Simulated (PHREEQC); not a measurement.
PHREEQC input (ion-association model, phreeqc.dat):

```
SOLUTION 1
  temp 20
  units mmol/kgw
  pH 7 charge
  K 7.1
  C(4) 1.5
  Na 3
END
```

Output (species under 1e-10 mol/kgw left out):

```
Initial solution 1.

-----------------------------Solution composition------------------------------

	Elements           Molality       Moles

	C(4)              1.500e-03   1.500e-03
	K                 7.100e-03   7.100e-03
	Na                3.000e-03   3.000e-03

----------------------------Description of solution----------------------------

                                       pH  =  11.969      Charge balance
                                       pe  =   4.000
    Specific Conductance (µS/cm,  20°C)  = 1875
                        Density (g/cm³)  =   0.99874
                               Volume (L)  =   1.00182
                        Activity of water  =   1.000
                 Ionic strength (mol/kgw)  =   1.149e-02
                       Mass of water (kg)  =   1.000e+00
                 Total alkalinity (eq/kg)  =   1.010e-02
                       Total CO2 (mol/kg)  =   1.500e-03
                       Temperature (°C)  =  20.00
                  Electrical balance (eq)  =  -5.638e-17
 Percent error, 100*(Cat-|An|)/(Cat+|An|)  =  -0.00
                               Iterations  =   9
                                  Total H  = 1.110196e+02
                                  Total O  = 5.551784e+01

----------------------------Distribution of species----------------------------

                                               Log       Log       Log    mole V
   Species          Molality    Activity  Molality  Activity     Gamma  cm³/mol

   OH-             7.127e-03   6.377e-03    -2.147    -2.195    -0.048     -4.25
   H2O             5.551e+01   9.997e-01     1.744    -0.000     0.000     18.05
C(4)          1.500e-03
   CO3-2           1.433e-03   9.418e-04    -2.844    -3.026    -0.182     -5.46
   NaCO3-          4.023e-05   3.609e-05    -4.395    -4.443    -0.047     -1.42
   HCO3-           2.666e-05   2.400e-05    -4.574    -4.620    -0.046     24.37
   NaHCO3          3.684e-08   3.694e-08    -7.434    -7.433     0.001      1.80
K             7.100e-03
   K+              7.100e-03   6.355e-03    -2.149    -2.197    -0.048      8.90
Na            3.000e-03
   Na+             2.960e-03   2.659e-03    -2.529    -2.575    -0.046     -1.65
   NaCO3-          4.023e-05   3.609e-05    -4.395    -4.443    -0.047     -1.42
   NaHCO3          3.684e-08   3.694e-08    -7.434    -7.433     0.001      1.80

------------------------------Saturation indices-------------------------------

  Phase               SI** log IAP   log K(293 K,   1 atm)

  CO2(g)           -8.80    -10.21   -1.41  CO2
  H2(g)           -31.98    -35.07   -3.09  H2
  H2O(g)           -1.63     -0.00    1.63  H2O
  O2(g)           -21.03    -23.89   -2.85  O2

**For a gas, SI = log10(fugacity). Fugacity = pressure * phi / 1 atm.
  For ideal gases, phi = 1.
```

No solid was allowed to form. Rows of some solids may be left out of the saturation table. The pe isn't typed and stays at its default of 4, so the indices of metals, sulfur and redox gases mean little.
